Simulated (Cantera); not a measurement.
A perfectly stirred reactor is fed with C₂H₄ : O₂ : N₂ = 0.0032 : 0.028 : 1 (molar parts), equivalence ratio 0.34, at 10.0 bar; it is held at 1523 K, and followed from long to short residence time.

Cantera simulation using GRI-Mech 3.0 (53 species, 325 reactions); the numbers are that mechanism's predictions, not measurements. GRI-Mech 3.0 was tuned for natural gas; its chemistry of ethylene as a main component is partial and can be far from experiment.

Q: Predict: x(C₂H₄) at τ = 12.0 s; x(O₂) at τ = 12.0 s; x(CH₂CO) at τ = 12.0 s; x(H₂O) at τ = 12.0 s; x(C₂H₄) at τ = 71.0 ms; x(O₂) at τ = 71.0 ms; x(CH₂CO) at τ = 71.0 ms; x(H₂O) at τ = 71.0 ms.

A: 
```json
{
 "x(C₂H₄) at τ = 12.0 s": "7.86e-8",
 "x(O₂) at τ = 12.0 s": "0.0178",
 "x(CH₂CO) at τ = 12.0 s": "2.89e-8",
 "x(H₂O) at τ = 12.0 s": "0.00620",
 "x(C₂H₄) at τ = 71.0 ms": "2.64e-6",
 "x(O₂) at τ = 71.0 ms": "0.0179",
 "x(CH₂CO) at τ = 71.0 ms": "1.39e-6",
 "x(H₂O) at τ = 71.0 ms": "0.00618"
}
```
